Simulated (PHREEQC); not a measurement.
PHREEQC input (ion-association model, wateq4f.dat):

```
SOLUTION 1
  temp 27
  units mol/kgw
  pH 7 charge
  F 0.316
  N(-3) 0.11
  Si 0.016
  Cl 0.13
END
```

Output (species under 1e-10 mol/kgw left out):

```
Initial solution 1.

-----------------------------Solution composition------------------------------

	Elements           Molality       Moles

	Cl                1.300e-01   1.300e-01
	F                 3.160e-01   3.160e-01
	N(-3)             1.100e-01   1.100e-01
	Si                1.600e-02   1.600e-02

----------------------------Description of solution----------------------------

                                       pH  =   1.347      Charge balance
                                       pe  =   4.000
                        Activity of water  =   0.992
                 Ionic strength (mol/kgw)  =   1.821e-01
                       Mass of water (kg)  =   1.000e+00
                 Total alkalinity (eq/kg)  =  -3.360e-01
                       Temperature (°C)  =  27.00
                  Electrical balance (eq)  =   1.349e-13
 Percent error, 100*(Cat-|An|)/(Cat+|An|)  =   0.00
                               Iterations  =  11
                                  Total H  = 1.117244e+02
                                  Total O  = 5.550622e+01

----------------------------Distribution of species----------------------------

                                               Log       Log       Log    mole V
   Species          Molality    Activity  Molality  Activity     Gamma  cm³/mol

   H+              5.613e-02   4.495e-02    -1.251    -1.347    -0.097      0.00
   H2O             5.551e+01   9.917e-01     1.744    -0.004     0.000     18.08
Cl            1.300e-01
   Cl-             1.300e-01   9.337e-02    -0.886    -1.030    -0.144     (0)
F             3.160e-01
   HF              1.296e-01   1.351e-01    -0.888    -0.869     0.018     (0)
   H2F2            4.244e-02   4.426e-02    -1.372    -1.354     0.018     (0)
   SiF6-2          1.600e-02   4.906e-03    -1.796    -2.309    -0.513     (0)
   F-              2.709e-03   1.933e-03    -2.567    -2.714    -0.146     (0)
   HF2-            1.425e-03   1.017e-03    -2.846    -2.993    -0.146     (0)
N(-3)         1.100e-01
   NH4+            1.100e-01   8.247e-02    -0.959    -1.084    -0.125     (0)
   NH3             1.203e-09   1.203e-09    -8.920    -8.920     0.000     (0)
Si            1.600e-02
   SiF6-2          1.600e-02   4.906e-03    -1.796    -2.309    -0.513     (0)

------------------------------Saturation indices-------------------------------

  Phase               SI** log IAP   log K(300 K,   1 atm)

  Chalcedony       -7.22    -10.75   -3.53  SiO2
  Cristobalite     -7.19    -10.75   -3.56  SiO2
  H2(g)           -10.69    -13.85   -3.16  H2
  H2O(g)           -1.46     -0.00    1.46  H2O
  NH3(g)          -10.65     -8.92    1.73  NH3
  O2(g)           -61.13    -64.04   -2.91  O2
  Quartz           -6.79    -10.75   -3.95  SiO2
  Silicagel        -7.75    -10.75   -3.00  SiO2
  SiO2(a)          -8.05    -10.75   -2.70  SiO2

**For a gas, SI = log10(fugacity). Fugacity = pressure * phi / 1 atm.
  For ideal gases, phi = 1.
```

This is a speciation only: nothing precipitates in the calculation. Complexes and solids missing from the database can't appear. wateq4f.dat counts part of the HF as a dimer, H2F2, which phreeqc.dat doesn't know; its constant is uncertain. SiF6-2 is the database's only silicon fluoride. Rows of some solids may be left out of the saturation table. The pe isn't typed and stays at its default of 4, so the indices of metals, sulfur and redox gases mean little.
